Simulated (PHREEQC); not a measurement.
Part of a PHREEQC output (Pitzer model, pitzer.dat) (species under 1e-09 mol/kgw left out):

```
Initial solution 1.

-----------------------------Solution composition------------------------------

	Elements           Molality       Moles

	Na                1.300e+00   1.300e+00
	Si                1.200e-04   1.200e-04

----------------------------Description of solution----------------------------

                                       pH  =  13.968      Charge balance
                                       pe  =   4.000
    Specific Conductance (µS/cm,  25°C)  = 192089
                        Density (g/cm³)  =   1.05135
                               Volume (L)  =   1.00062
                        Activity of water  =   0.956
                 Ionic strength (mol/kgw)  =   1.300e+00
                       Mass of water (kg)  =   1.000e+00
                 Total alkalinity (eq/kg)  =   1.300e+00
                       Temperature (°C)  =  25.00
                  Electrical balance (eq)  =   5.923e-12
 Percent error, 100*(Cat-|An|)/(Cat+|An|)  =   0.00
                               Iterations  =  22
                         Gamma iterations  =   4
                      Osmotic coefficient  =   0.96486
                         Density of water  =   0.99704
                                  Total H  = 1.123124e+02
                                  Total O  = 5.680646e+01

----------------------------Distribution of species----------------------------

                                                    MacInnes  MacInnes
                                MacInnes       Log       Log       Log    mole V
   Species          Molality    Activity  Molality  Activity     Gamma  cm³/mol

   OH-             1.300e+00   8.985e-01     0.114    -0.046    -0.160     -1.65
   H2O             5.551e+01   9.558e-01     1.744    -0.020     0.000     18.07
Na            1.300e+00
   Na+             1.300e+00   8.492e-01     0.114    -0.071    -0.185     -0.16
Si            1.200e-04
   H2SiO4-2        1.187e-04   3.690e-06    -3.925    -5.433    -1.508     (0)
   H3SiO4-         1.261e-06   5.841e-07    -5.899    -6.233    -0.334     29.02

------------------------------Saturation indices-------------------------------

  Phase               SI** log IAP   log K(298 K,   1 atm)

  Chalcedony       -6.78    -10.33   -3.55  SiO2
  H2O(g)           -1.52     -0.02    1.50  H2O
  Quartz           -6.35    -10.33   -3.98  SiO2
  SiO2(a)          -7.67    -10.33   -2.66  SiO2

**For a gas, SI = log10(fugacity). Fugacity = pressure * phi / 1 atm.
  For ideal gases, phi = 1.
```

What share of the Si does its main species hold, and what mean charge does dissolved Si carry?

H2SiO4-2 holds 99 % of the Si; over all its species the charge per Si is -1.99.

Precipitation was switched off in this run. Species that the database lacks are ignored. In brines, pH and single-ion activities rest on the MacInnes convention. Rows of some solids may be left out of the saturation table. The pe isn't typed and stays at its default of 4, so the indices of metals, sulfur and redox gases mean little.
